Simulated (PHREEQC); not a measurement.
PHREEQC input (ion-association model, phreeqc.dat):

```
SOLUTION 1
  temp 42
  units mol/kgw
  pH 7 charge
  F 0.00012
  Li 0.00012
END
```

Output (species under 1e-10 mol/kgw left out):

```
Initial solution 1.

-----------------------------Solution composition------------------------------

	Elements           Molality       Moles

	F                 1.200e-04   1.200e-04
	Li                1.200e-04   1.200e-04

----------------------------Description of solution----------------------------

                                       pH  =   6.785      Charge balance
                                       pe  =   4.000
    Specific Conductance (µS/cm,  42°C)  = 15
                        Density (g/cm³)  =   0.99143
                               Volume (L)  =   1.00864
                        Activity of water  =   1.000
                 Ionic strength (mol/kgw)  =   1.202e-04
                       Mass of water (kg)  =   1.000e+00
                 Total alkalinity (eq/kg)  =  -8.452e-17
                       Temperature (°C)  =  42.00
                  Electrical balance (eq)  =   1.088e-16
 Percent error, 100*(Cat-|An|)/(Cat+|An|)  =   0.00
                               Iterations  =   3
                                  Total H  = 1.110124e+02
                                  Total O  = 5.550622e+01

----------------------------Distribution of species----------------------------

                                               Log       Log       Log    mole V
   Species          Molality    Activity  Molality  Activity     Gamma  cm³/mol

   OH-             2.061e-07   2.034e-07    -6.686    -6.692    -0.006     -3.80
   H+              1.661e-07   1.640e-07    -6.780    -6.785    -0.006      0.00
   H2O             5.551e+01   1.000e+00     1.744    -0.000     0.000     18.17
F             1.200e-04
   F-              1.200e-04   1.184e-04    -3.921    -3.927    -0.006     -1.39
   HF              3.994e-08   3.995e-08    -7.399    -7.399     0.000     13.12
Li            1.200e-04
   Li+             1.200e-04   1.185e-04    -3.921    -3.926    -0.006     -1.85

------------------------------Saturation indices-------------------------------

  Phase               SI** log IAP   log K(315 K,   1 atm)

  H2(g)           -21.66    -24.79   -3.13  H2
  H2O(g)           -1.09     -0.00    1.09  H2O
  O2(g)           -34.62    -37.61   -2.99  O2

**For a gas, SI = log10(fugacity). Fugacity = pressure * phi / 1 atm.
  For ideal gases, phi = 1.
```

No solid was allowed to form. Species that the database lacks are ignored. Constants without temperature data keep their 25 °C values here. Rows of some solids may be left out of the saturation table. The pe isn't typed and stays at its default of 4, so the indices of metals, sulfur and redox gases mean little. Solids whose constants lack an enthalpy keep their 25 °C log K in the table.
